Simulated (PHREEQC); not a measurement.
PHREEQC input (ion-association model, wateq4f.dat):

```
SOLUTION 1
  temp 30
  units mol/kgw
  pH 7 charge
  Cl 0.2
  Ni 0.03
  Na 0.14
  S(6) 0.0086
  Mn(2) 0.0086
END
```

Output (species under 1e-08 mol/kgw left out):

```
Initial solution 1.

-----------------------------Solution composition------------------------------

	Elements           Molality       Moles

	Cl                2.000e-01   2.000e-01
	Mn(2)             8.600e-03   8.600e-03
	Na                1.400e-01   1.400e-01
	Ni                3.000e-02   3.000e-02
	S(6)              8.600e-03   8.600e-03

----------------------------Description of solution----------------------------

                                       pH  =   5.937      Charge balance
                                       pe  =   4.000
                        Activity of water  =   0.994
                 Ionic strength (mol/kgw)  =   2.398e-01
                       Mass of water (kg)  =   1.000e+00
                 Total alkalinity (eq/kg)  =   9.686e-18
                       Temperature (°C)  =  30.00
                  Electrical balance (eq)  =  -3.357e-15
 Percent error, 100*(Cat-|An|)/(Cat+|An|)  =  -0.00
                               Iterations  =   5
                                  Total H  = 1.110124e+02
                                  Total O  = 5.554062e+01

----------------------------Distribution of species----------------------------

                                               Log       Log       Log    mole V
   Species          Molality    Activity  Molality  Activity     Gamma  cm³/mol

   H+              1.465e-06   1.156e-06    -5.834    -5.937    -0.103      0.00
   OH-             1.802e-08   1.244e-08    -7.744    -7.905    -0.161     (0)
   H2O             5.551e+01   9.936e-01     1.744    -0.003     0.000     18.09
Cl            2.000e-01
   Cl-             1.929e-01   1.343e-01    -0.715    -0.872    -0.157     (0)
   NiCl+           3.220e-03   2.376e-03    -2.492    -2.624    -0.132     (0)
   MnCl+           1.509e-03   1.095e-03    -2.821    -2.961    -0.139     (0)
   NiCl2           1.096e-03   1.158e-03    -2.960    -2.936     0.024     (0)
   MnCl2           6.071e-05   6.416e-05    -4.217    -4.193     0.024     (0)
   MnCl3-          3.271e-06   2.373e-06    -5.485    -5.625    -0.139     (0)
Mn(2)         8.600e-03
   Mn+2            6.509e-03   2.001e-03    -2.187    -2.699    -0.512     (0)
   MnCl+           1.509e-03   1.095e-03    -2.821    -2.961    -0.139     (0)
   MnSO4           5.182e-04   5.476e-04    -3.286    -3.262     0.024     (0)
   MnCl2           6.071e-05   6.416e-05    -4.217    -4.193     0.024     (0)
   MnCl3-          3.271e-06   2.373e-06    -5.485    -5.625    -0.139     (0)
   MnOH+           9.102e-08   6.602e-08    -7.041    -7.180    -0.139     (0)
Na            1.400e-01
   Na+             1.390e-01   1.018e-01    -0.857    -0.992    -0.135     (0)
   NaSO4-          1.006e-03   7.376e-04    -2.998    -3.132    -0.135     (0)
Ni            3.000e-02
   Ni+2            2.378e-02   7.044e-03    -1.624    -2.152    -0.528     (0)
   NiCl+           3.220e-03   2.376e-03    -2.492    -2.624    -0.132     (0)
   NiSO4           1.899e-03   2.007e-03    -2.721    -2.697     0.024     (0)
   NiCl2           1.096e-03   1.158e-03    -2.960    -2.936     0.024     (0)
   NiOH+           1.601e-06   1.181e-06    -5.796    -5.928    -0.132     (0)
   Ni(SO4)2-2      4.888e-07   1.448e-07    -6.311    -6.839    -0.528     (0)
S(6)          8.600e-03
   SO4-2           5.175e-03   1.401e-03    -2.286    -2.854    -0.568     (0)
   NiSO4           1.899e-03   2.007e-03    -2.721    -2.697     0.024     (0)
   NaSO4-          1.006e-03   7.376e-04    -2.998    -3.132    -0.135     (0)
   MnSO4           5.182e-04   5.476e-04    -3.286    -3.262     0.024     (0)
   Ni(SO4)2-2      4.888e-07   1.448e-07    -6.311    -6.839    -0.528     (0)
   HSO4-           2.463e-07   1.760e-07    -6.609    -6.755    -0.146     (0)

------------------------------Saturation indices-------------------------------

  Phase               SI** log IAP   log K(303 K,   1 atm)

  Birnessite      -14.56     29.04   43.60  MnO2
  Bunsenite        -2.44      9.72   12.16  NiO
  H2(g)           -19.87    -23.05   -3.17  H2
  H2O(g)           -1.39     -0.00    1.38  H2O
  Halite           -3.46     -1.86    1.59  NaCl
  Hausmannite     -12.42     47.39   59.81  Mn3O4
  Manganite        -6.23     19.11   25.34  MnOOH
  Mirabilite       -3.98     -4.87   -0.88  Na2SO4:10H2O
  MnCl2:4H2O       -7.37     -4.45    2.92  MnCl2:4H2O
  MnSO4            -8.03     -5.55    2.48  MnSO4
  Morenosite       -2.70     -5.03   -2.32  NiSO4:7H2O
  Ni(OH)2          -1.45      9.72   11.17  Ni(OH)2
  Ni4(OH)6SO4      -7.86     24.14   32.00  Ni4(OH)6SO4
  Nsutite         -13.52     29.04   42.56  MnO2
  O2(g)           -41.78    -44.71   -2.93  O2
  Pyrochroite      -6.03      9.17   15.20  Mn(OH)2
  Pyrolusite      -11.55     29.04   40.59  MnO2
  Retgersite       -3.00     -5.02   -2.03  NiSO4:6H2O
  Thenardite       -4.65     -4.84   -0.19  Na2SO4

**For a gas, SI = log10(fugacity). Fugacity = pressure * phi / 1 atm.
  For ideal gases, phi = 1.
```

Precipitation was switched off in this run. Rows of some solids may be left out of the saturation table. The pe isn't typed and stays at its default of 4, so the indices of metals, sulfur and redox gases mean little.
